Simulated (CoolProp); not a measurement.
Diethyl ether at 486.98 K and 1.88 MPa is throttled through a valve to 1.09 MPa with no heat exchange. Each further row changes one setting.

Values from CoolProp's reference Helmholtz-energy equation of state, Thol 2014.

```csv
case,temperature change (K),final density (kg/m³)
as stated,[?],22.4
outlet pressure 0.327 MPa,[?],[?]
outlet pressure 1.42 MPa,[?],[?]
```

Problem. What belongs in the gaps?

Solution. 
- as stated, temperature change (K): -6.9
- outlet pressure 0.327 MPa, temperature change (K): -13.1
- outlet pressure 0.327 MPa, final density (kg/m³): 6.34
- outlet pressure 1.42 MPa, temperature change (K): -4.1
- outlet pressure 1.42 MPa, final density (kg/m³): 30.1
